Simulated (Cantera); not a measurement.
Cantera run:

```python
import numpy as np
import cantera as ct

gas_names = """
    F FO FO2 F2 F2O FS2F,fluorodisu N NF NF2 NF3 NO NO2 NO3 N2 N2O O O2 O3 S SF SF2 SF3 SF4 SF5 SF6 SN
    SO SOF2 SO2 SO2F2 SO3 S2 S2F2,thiothiony S2O S8
""".split()
cond_names = """
    S(cr1) S(cr2) S(L)
""".split()


# ... load() reads the species with a 1 bar reference pressure and builds the phases ...
atoms = {
    'NF3': {'N': 1, 'F': 3},
    'SO2': {'S': 1, 'O': 2},
    'N2': {'N': 2},
}
top_T = {}  # K; cautious upper limits of use, not melting points


# ... equilibrate(T, P, feed) seeds the gas with the atoms and calls Mixture.equilibrate('TP', solver="vcs", rtol=1e-11, max_steps=5000) ...
results = []
T = 3223.15  # K
P = 540000  # Pa
for m in [1.3, 2.1, 3.5, 5.8, 9.7, 16, 27, 45]:
    feed = {'NF3': 1, 'SO2': 0.2, 'N2': m}  # mol
    mix = equilibrate(T, P, feed)
    results.append((T, P, feed, dict(zip(mix.species_names, mix.species_moles))))
    x = sorted(zip(gas.X, gas.species_names), reverse=True)
    print(f"T = {T:g} K  P = {P:g} Pa  n(N2) = {m:g} mol  gas = {mix.phase_moles(0):.4g} mol")
    print("   x: " + "  ".join(f"{s} {v:.3e}" for v, s in x if v > 0.001))
    print("   condensed (mol): " + ("  ".join(f"{mix.phase(i).name} {mix.phase_moles(i):.4g}"
          for i in range(1, mix.n_phases) if mix.phase_moles(i) > 1e-12) or "none"))
```

Output:

```
T = 3223.15 K  P = 540000 Pa  n(N2) = 1.3 mol  gas = 5.05 mol
   x: F 5.850e-01  N2 3.527e-01  SO2 1.793e-02  SO 1.344e-02  O 8.231e-03  NO 7.428e-03  O2 6.861e-03  SF 3.412e-03  SF2 2.134e-03  S 1.976e-03
   condensed (mol): none
T = 3223.15 K  P = 540000 Pa  n(N2) = 2.1 mol  gas = 5.857 mol
   x: F 5.050e-01  N2 4.402e-01  SO2 1.476e-02  SO 1.225e-02  NO 7.497e-03  O 7.438e-03  O2 5.602e-03  SF 2.971e-03  S 1.993e-03  SF2 1.604e-03
   condensed (mol): none
T = 3223.15 K  P = 540000 Pa  n(N2) = 3.5 mol  gas = 7.267 mol
   x: N2 5.468e-01  F 4.077e-01  SO2 1.107e-02  SO 1.061e-02  NO 7.237e-03  O 6.441e-03  O2 4.202e-03  SF 2.397e-03  S 1.992e-03  SF2 1.045e-03
   condensed (mol): none
T = 3223.15 K  P = 540000 Pa  n(N2) = 5.8 mol  gas = 9.58 mol
   x: N2 6.543e-01  F 3.099e-01  SO 8.678e-03  SO2 7.559e-03  NO 6.608e-03  O 5.377e-03  O2 2.928e-03  S 1.953e-03  SF 1.786e-03
   condensed (mol): none
T = 3223.15 K  P = 540000 Pa  n(N2) = 9.7 mol  gas = 13.5 mol
   x: N2 7.530e-01  F 2.204e-01  SO 6.616e-03  NO 5.677e-03  SO2 4.615e-03  O 4.306e-03  O2 1.878e-03  S 1.859e-03  SF 1.209e-03
   condensed (mol): none
T = 3223.15 K  P = 540000 Pa  n(N2) = 16 mol  gas = 19.81 mol
   x: N2 8.304e-01  F 1.504e-01  SO 4.742e-03  NO 4.642e-03  O 3.353e-03  SO2 2.575e-03  S 1.711e-03  O2 1.138e-03
   condensed (mol): none
T = 3223.15 K  P = 540000 Pa  n(N2) = 27 mol  gas = 30.83 mol
   x: N2 8.901e-01  F 9.675e-02  NO 3.579e-03  SO 3.108e-03  O 2.497e-03  S 1.506e-03  SO2 1.257e-03
   condensed (mol): none
T = 3223.15 K  P = 540000 Pa  n(N2) = 45 mol  gas = 48.86 mol
   x: N2 9.300e-01  F 6.114e-02  NO 2.661e-03  SO 1.912e-03  O 1.816e-03  S 1.273e-03
   condensed (mol): none
```

Method: chemical equilibrium by Gibbs-energy minimisation in Cantera with the NASA 1993 tables (ideal gas, pure condensed phases). The tables' values for SOF2, SF3 are old estimates; treat these amounts as uncertain.
